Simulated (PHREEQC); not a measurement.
Model water analysis in mmol/kgw, 80 °C, pH 7.1: Na 89.3; K 2.48; Ca 1.16; Mg 6.27; Cl 65.1; S(6) 19.4; Alkalinity (meq/kgw) 0.227; Sr 1.99.

Valence states are taken as typed.

Model: Pitzer model, pitzer.dat, run in PHREEQC.

Task: The ionic strength comes out as 0.136 mol/kgw. What activity coefficients do HCO3-, SO4-2, Cl-, Ca+2, Mg+2 get?

Result: HCO3- 0.75, SO4-2 0.23, Cl- 0.73, Ca+2 0.20, Mg+2 0.24. Single-ion values are on the MacInnes scale.

Precipitation was switched off in this run. Saturation is exceeded, for instance for Celestite; the values hold only as long as no solid forms. Complexes and solids missing from the database can't appear. Constants without temperature data keep their 25 °C values here.
